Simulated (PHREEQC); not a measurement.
Part of a PHREEQC output (ion-association model, wateq4f.dat) (species under 1e-09 mol/kgw left out):

```
Initial solution 1.

-----------------------------Solution composition------------------------------

	Elements           Molality       Moles

	Fe(2)             5.000e-03   5.000e-03
	Na                9.600e-04   9.600e-04
	P                 9.600e-04   9.600e-04
	S(6)              5.000e-03   5.000e-03

----------------------------Description of solution----------------------------

                                       pH  =   4.877      Charge balance
                                       pe  =   4.000
                        Activity of water  =   1.000
                 Ionic strength (mol/kgw)  =   1.610e-02
                       Mass of water (kg)  =   1.000e+00
                 Total alkalinity (eq/kg)  =   2.076e-18
                       Temperature (°C)  =  25.00
                  Electrical balance (eq)  =   8.674e-18
 Percent error, 100*(Cat-|An|)/(Cat+|An|)  =   0.00
                               Iterations  =  10
                                  Total H  = 1.110144e+02
                                  Total O  = 5.553006e+01

----------------------------Distribution of species----------------------------

                                               Log       Log       Log    mole V
   Species          Molality    Activity  Molality  Activity     Gamma  cm³/mol

   H+              1.479e-05   1.327e-05    -4.830    -4.877    -0.047      0.00
   H2O             5.551e+01   9.998e-01     1.744    -0.000     0.000     18.07
Fe(2)         5.000e-03
   Fe+2            3.536e-03   2.195e-03    -2.452    -2.659    -0.207     (0)
   FeSO4           9.555e-04   9.590e-04    -3.020    -3.018     0.002     (0)
   FeH2PO4+        4.924e-04   4.360e-04    -3.308    -3.360    -0.053     (0)
   FeHPO4          1.615e-05   1.621e-05    -4.792    -4.790     0.002     (0)
   FeHSO4+         9.493e-08   8.364e-08    -7.023    -7.078    -0.055     (0)
   FeOH+           5.917e-08   5.230e-08    -7.228    -7.281    -0.054     (0)
Na            9.600e-04
   Na+             9.484e-04   8.370e-04    -3.023    -3.077    -0.054     (0)
   NaSO4-          1.164e-05   1.031e-05    -4.934    -4.987    -0.053     (0)
   NaHPO4-         3.418e-09   3.027e-09    -8.466    -8.519    -0.053     (0)
P             9.600e-04
   FeH2PO4+        4.924e-04   4.360e-04    -3.308    -3.360    -0.053     (0)
   H2PO4-          4.476e-04   3.964e-04    -3.349    -3.402    -0.053     (0)
   FeHPO4          1.615e-05   1.621e-05    -4.792    -4.790     0.002     (0)
   HPO4-2          3.037e-06   1.855e-06    -5.518    -5.732    -0.214     (0)
   H3PO4           7.715e-07   7.743e-07    -6.113    -6.111     0.002     (0)
   NaHPO4-         3.418e-09   3.027e-09    -8.466    -8.519    -0.053     (0)
S(6)          5.000e-03
   SO4-2           4.029e-03   2.457e-03    -2.395    -2.610    -0.215     (0)
   FeSO4           9.555e-04   9.590e-04    -3.020    -3.018     0.002     (0)
   NaSO4-          1.164e-05   1.031e-05    -4.934    -4.987    -0.053     (0)
   HSO4-           3.593e-06   3.170e-06    -5.445    -5.499    -0.054     (0)
   FeHSO4+         9.493e-08   8.364e-08    -7.023    -7.078    -0.055     (0)

------------------------------Saturation indices-------------------------------

  Phase               SI** log IAP   log K(298 K,   1 atm)

  H2(g)           -17.75    -20.90   -3.15  H2
  H2O(g)           -1.51     -0.00    1.51  H2O
  Melanterite      -3.06     -5.27   -2.21  FeSO4:7H2O
  Mirabilite       -7.65     -8.76   -1.11  Na2SO4:10H2O
  O2(g)           -47.68    -50.57   -2.89  O2
  Thenardite       -8.59     -8.76   -0.18  Na2SO4
  Vivianite         1.62    -34.38  -36.00  Fe3(PO4)2:8H2O

**For a gas, SI = log10(fugacity). Fugacity = pressure * phi / 1 atm.
  For ideal gases, phi = 1.
```

Task: What share of the Fe does its main species hold, and what mean charge does dissolved Fe carry?

Result: Fe+2 holds 71 % of the Fe; over all its species the charge per Fe is 1.51.

Precipitation was switched off in this run. The solution is supersaturated, for example in Vivianite, so a real one may precipitate; this is no full list. Species that the database lacks are ignored. H3PO4, which wateq4f.dat lacks, is added to it with the constant of phreeqc.dat. Rows of some solids may be left out of the saturation table. The pe isn't typed and stays at its default of 4, so the indices of metals, sulfur and redox gases mean little.
